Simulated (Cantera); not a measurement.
A closed system holds: 1 mol SiC, 0.72 mol CO2, 14 mol N2, equilibrated at 2000 K and 0.000650 bar.

These are equilibrium values from Cantera (NASA tables, ideal gas, pure condensed phases), not measurements of a reactor. Candidate condensed phases: C, Si, SiC, SiO2, Si2N2O, Si3N4; 34 gas species. The tables' values for SiN are old estimates; treat these amounts as uncertain. Equilibrium is a limit: real reactors are often held back by kinetics, nucleation or transport.

Base state: N2 0.891, CO 0.0773, Si 0.0164, SiO 0.0144, Si2C 0.000450, SiN 0.000103, Si2 4.17e-5, SiC2 3.40e-5 (mole fractions); condensed: SiC(s).

### Question
What changes in the equilibrium state with this change: temperature from 2000 K to 1875 K?

### Answer
| species | before | after |
|---|---|---|
| N2 | 0.891 | 0.904 |
| CO | 0.0773 | 0.0713 |
| SiO | 0.0144 | 0.0216 |
| Si | 0.0164 | 0.00311 |
| SiC2 | 3.40e-5 | 1.55e-6 |
| Si2C | 0.000450 | 4.83e-5 |
| SiC(s), mol | 0.498 | 0.614 |

### Question
What changes in the equilibrium state with this change: temperature from 2000 K to 1748.15 K?

### Answer
```
species        before     after
-----------  --------  --------
N2              0.891     0.906
CO             0.0773    0.0701
SiO            0.0144    0.0231
Si             0.0164  0.000352
SiC2          3.40e-5   5.43e-8
Si2C         0.000450   2.82e-6
SiC(s), mol     0.498     0.637
```
